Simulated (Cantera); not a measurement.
A closed system holds: 1 mol CuO, 2.3 mol CH4, 3.2 mol N2, 0.82 mol CO, equilibrated at 1123 K and 0.000680 bar.

Equilibrium computed with Cantera from the NASA thermochemical tables; the gas is ideal and each condensed phase is pure. Candidate condensed phases: C, C6H6, C7H8, C8H18, Cu, CuO, Cu(OH)2, Cu2O, H2O; 139 gas species. The numbers say what is thermodynamically allowed, not how fast it happens.

Problem. What is the equilibrium state?

Solution. 
- x(H2) = 0.478
- x(N2) = 0.333
- x(CO) = 0.189
- x(HCN) = 1.19e-5
- x(CH4) = 4.56e-6
- x(H2O) = 4.06e-6
- x(Cu) = 1.84e-6
- x(CO2) = 1.47e-6
- x(H) = 1.13e-6
- n(C(graphite)) = 1.30 mol
- n(Cu(s)) = 1.000 mol
- gas amount = 9.620 mol
- log10 activity of Cu(OH)2(s) (absent) = -23.03
